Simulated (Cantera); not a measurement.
Cantera with NASA thermochemical tables; ideal gases at 1 bar, condensed phases pure. Values are per mole of reaction as written; species without (g) are pure solids or liquids, kept so even where they would boil at 1 bar.

### Question
Between 1073 and 1373 K, where is each reaction favourable under standard conditions?
- B₂O₂(g) + 2 HCl(g) ⇌ 2 B + H₂O₂(g) + Cl₂(g)

### Answer
- B₂O₂(g) + 2 HCl(g) ⇌ 2 B + H₂O₂(g) + Cl₂(g): ΔG° is 665 kJ at 1073 K and 709 kJ at 1373 K; it stays positive (K < 1). ΔH° is 509 kJ and ΔS° -146 J/K at 1373 K.
